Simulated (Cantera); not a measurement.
A freely propagating, adiabatic, planar premixed flame of C2H6 : O2 : N2 = 1 : 2.5 : 7.3 (molar parts), unburnt at 300 K and 2.00 bar; mixture-averaged transport, grid criteria slope 0.08 and curve 0.16, no radiation.

Cantera simulation using GRI-Mech 3.0 (53 species, 325 reactions); the numbers are that mechanism's predictions, not measurements. Burning velocities carry a grid error of a few per cent, more on coarse grids.

**Question.** Predict: laminar burning velocity; thermal thickness; peak x(C2H).

**Answer.** 
| Item | Value |
|---|---|
| laminar burning velocity | 39.0 cm/s |
| thermal thickness | 0.203 mm |
| peak x(C2H) | 7.87e-6 |
